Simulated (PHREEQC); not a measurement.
Part of a PHREEQC output (ion-association model, phreeqc.dat) (species under 1e-09 mol/kgw left out):

```
Initial solution 1.

-----------------------------Solution composition------------------------------

	Elements           Molality       Moles

	Fe(2)             2.800e-02   2.800e-02
	Mn(2)             1.200e-03   1.200e-03
	S(6)              3.260e-02   3.260e-02

----------------------------Description of solution----------------------------

                                       pH  =   2.513      Charge balance
                                       pe  =   4.000
    Specific Conductance (µS/cm,  25°C)  = 4820
                        Density (g/cm³)  =   1.00158
                               Volume (L)  =   1.00318
                        Activity of water  =   0.999
                 Ionic strength (mol/kgw)  =   7.807e-02
                       Mass of water (kg)  =   1.000e+00
                 Total alkalinity (eq/kg)  =  -6.800e-03
                       Temperature (°C)  =  25.00
                  Electrical balance (eq)  =   1.284e-14
 Percent error, 100*(Cat-|An|)/(Cat+|An|)  =   0.00
                               Iterations  =   9
                                  Total H  = 1.110192e+02
                                  Total O  = 5.563662e+01

----------------------------Distribution of species----------------------------

                                               Log       Log       Log    mole V
   Species          Molality    Activity  Molality  Activity     Gamma  cm³/mol

   H+              3.672e-03   3.068e-03    -2.435    -2.513    -0.078      0.00
   H2O             5.551e+01   9.991e-01     1.744    -0.000     0.000     18.07
Fe(2)         2.800e-02
   Fe+2            1.764e-02   7.566e-03    -1.754    -2.121    -0.368    -21.53
   FeSO4           1.010e-02   1.029e-02    -1.996    -1.988     0.008     18.97
   FeHSO4+         2.608e-04   2.074e-04    -3.584    -3.683    -0.099     (0)
Mn(2)         1.200e-03
   Mn+2            7.630e-04   3.273e-04    -3.117    -3.485    -0.368    -18.37
   MnSO4           4.370e-04   4.449e-04    -3.359    -3.352     0.008     22.54
S(6)          3.260e-02
   SO4-2           1.893e-02   7.645e-03    -1.723    -2.117    -0.394     15.45
   FeSO4           1.010e-02   1.029e-02    -1.996    -1.988     0.008     18.97
   HSO4-           2.867e-03   2.280e-03    -2.543    -2.642    -0.099     40.50
   MnSO4           4.370e-04   4.449e-04    -3.359    -3.352     0.008     22.54
   FeHSO4+         2.608e-04   2.074e-04    -3.584    -3.683    -0.099     (0)

------------------------------Saturation indices-------------------------------

  Phase               SI** log IAP   log K(298 K,   1 atm)

  H2(g)           -13.08    -16.18   -3.10  H2
  H2O(g)           -1.50     -0.00    1.50  H2O
  Hausmannite     -43.38     17.65   61.03  Mn3O4
  Manganite       -17.29      8.05   25.34  MnOOH
  Melanterite      -2.03     -4.24   -2.21  FeSO4:7H2O
  O2(g)           -57.14    -60.03   -2.89  O2
  Pyrochroite     -13.66      1.54   15.20  Mn(OH)2
  Pyrolusite      -26.81     14.57   41.38  MnO2:H2O

**For a gas, SI = log10(fugacity). Fugacity = pressure * phi / 1 atm.
  For ideal gases, phi = 1.
```

Question: What share of the Mn does its main species hold, and what mean charge does dissolved Mn carry?

Answer: Mn+2 holds 64 % of the Mn; over all its species the charge per Mn is 1.27.

Precipitation was switched off in this run. Rows of some solids may be left out of the saturation table. The pe isn't typed and stays at its default of 4, so the indices of metals, sulfur and redox gases mean little.
